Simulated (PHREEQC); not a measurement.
Solution (25 °C): 0.0044 mol/kgw Pb(NO3)2, 0.011 mol/kgw CuCl2, 0.00052 mol/kgw NaH2PO4 and 3.5e-05 mol/kgw Na2SO4. Closed to the air; pH follows from the charge balance.

Model: ion-association model, wateq4f.dat, run in PHREEQC.

No solid was allowed to form.

**Question.** Predict the pH.

**Answer.** pH 4.72.

**Question.** In which forms is S present?

**Answer.** SO4-2 53 %, CuSO4 27 %, PbSO4 20 % of the S.

Examples of supersaturated solids here: Clpyromorphite, Hxypyromorphite. Others may be too. H3PO4, which wateq4f.dat lacks, is added to it with the constant of phreeqc.dat. The database has no phosphate complexes of Pb, Cu.
